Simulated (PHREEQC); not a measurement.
Part of a PHREEQC output (ion-association model, wateq4f.dat) (species under 1e-09 mol/kgw left out):

```
Initial solution 1.

-----------------------------Solution composition------------------------------

	Elements           Molality       Moles

	Cl                1.100e-04   1.100e-04
	Cs                2.400e-03   2.400e-03
	F                 2.824e-01   2.824e-01
	Si                1.200e-06   1.200e-06

----------------------------Description of solution----------------------------

                                       pH  =   1.936      Charge balance
                                       pe  =   4.000
                        Activity of water  =   0.996
                 Ionic strength (mol/kgw)  =   1.530e-02
                       Mass of water (kg)  =   1.000e+00
                 Total alkalinity (eq/kg)  =  -2.801e-01
                       Temperature (°C)  =  25.00
                  Electrical balance (eq)  =  -6.071e-16
 Percent error, 100*(Cat-|An|)/(Cat+|An|)  =  -0.00
                               Iterations  =  19
                                  Total H  = 1.112925e+02
                                  Total O  = 5.550622e+01

----------------------------Distribution of species----------------------------

                                               Log       Log       Log    mole V
   Species          Molality    Activity  Molality  Activity     Gamma  cm³/mol

   H+              1.289e-02   1.159e-02    -1.890    -1.936    -0.046      0.00
   H2O             5.551e+01   9.960e-01     1.744    -0.002     0.000     18.07
Cl            1.100e-04
   Cl-             1.100e-04   9.692e-05    -3.959    -4.014    -0.055     (0)
Cs            2.400e-03
   Cs+             2.400e-03   2.120e-03    -2.620    -2.674    -0.054     (0)
F             2.824e-01
   HF              1.477e-01   1.482e-01    -0.831    -0.829     0.002     (0)
   H2F2            5.702e-02   5.722e-02    -1.244    -1.242     0.002     (0)
   F-              9.679e-03   8.523e-03    -2.014    -2.069    -0.055     (0)
   HF2-            5.503e-03   4.846e-03    -2.259    -2.315    -0.055     (0)
   SiF6-2          1.200e-06   7.404e-07    -5.921    -6.131    -0.210     (0)
Si            1.200e-06
   SiF6-2          1.200e-06   7.404e-07    -5.921    -6.131    -0.210     (0)

------------------------------Saturation indices-------------------------------

  Phase               SI** log IAP   log K(298 K,   1 atm)

  Chalcedony      -12.60    -16.15   -3.55  SiO2
  Cristobalite    -12.57    -16.15   -3.59  SiO2
  H2(g)           -11.87    -15.02   -3.15  H2
  H2O(g)           -1.51     -0.00    1.51  H2O
  O2(g)           -59.45    -62.34   -2.89  O2
  Quartz          -12.17    -16.15   -3.98  SiO2
  Silicagel       -13.14    -16.15   -3.02  SiO2
  SiO2(a)         -13.44    -16.15   -2.71  SiO2

**For a gas, SI = log10(fugacity). Fugacity = pressure * phi / 1 atm.
  For ideal gases, phi = 1.
```

**Question.** What share of the F does its main species hold, and what mean charge does dissolved F carry?

**Answer.** HF holds 52 % of the F; over all its species the charge per F is -0.05.

This is a speciation only: nothing precipitates in the calculation. Complexes and solids missing from the database can't appear. wateq4f.dat counts part of the HF as a dimer, H2F2, which phreeqc.dat doesn't know; its constant is uncertain. SiF6-2 is the database's only silicon fluoride. Rows of some solids may be left out of the saturation table. The pe isn't typed and stays at its default of 4, so the indices of metals, sulfur and redox gases mean little.
